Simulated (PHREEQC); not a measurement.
Predominance of Zn at 25 °C: total Zn 3e-05 mol/kgw, S(6) 0.0014, in an inert sodium salt; pH is set by adding NaOH or an inert acid, and the ionic strength runs from 0.0067 to 0.43 mol/kgw over the map. No CO2 enters from the air. The second axis is log10 of total P in mol/kgw; Zn is present as Zn, under 0.21 atm of O2. The run lets Zincite(c), Zn4(OH)6SO4, Zn3(PO4)2:4w, Goslarite precipitate or redissolve, and no other solid.  Each point names the form that holds most of the Zn.

Equilibrium calculation in PHREEQC: ion-association model, wateq4f.dat.

```
log total P | pH from 2 to 12 in steps of 0.83
  -1.2 | 1 1 1 1 1 1 3 3 3 2 2 2 2
 -1.62 | 1 1 1 1 1 1 3 3 3 2 2 2 2
 -2.03 | 1 1 1 1 1 1 3 3 3 2 2 2 2
 -2.45 | 1 1 1 1 1 1 3 3 3 2 2 2 2
 -2.87 | 1 1 1 1 1 1 1 3 2 2 2 2 2
 -3.28 | 1 1 1 1 1 1 1 3 2 2 2 2 2
  -3.7 | 1 1 1 1 1 1 1 3 2 2 2 2 2
 -4.12 | 1 1 1 1 1 1 1 1 2 2 2 2 2
 -4.53 | 1 1 1 1 1 1 1 1 2 2 2 2 2
 -4.95 | 1 1 1 1 1 1 1 1 2 2 2 2 2
 -5.37 | 1 1 1 1 1 1 1 1 2 2 2 2 2
 -5.78 | 1 1 1 1 1 1 1 1 2 2 2 2 2
  -6.2 | 1 1 1 1 1 1 1 1 2 2 2 2 2
```

Key: 1 = Zn+2, 2 = Zincite(c) (solid), 3 = Zn3(PO4)2:4w (solid).

Phases and species missing from the database can't appear, and slow reactions may keep a real system off this map. H3PO4, which wateq4f.dat lacks, is added to it with the constant of phreeqc.dat. The database has no phosphate complexes of Zn.
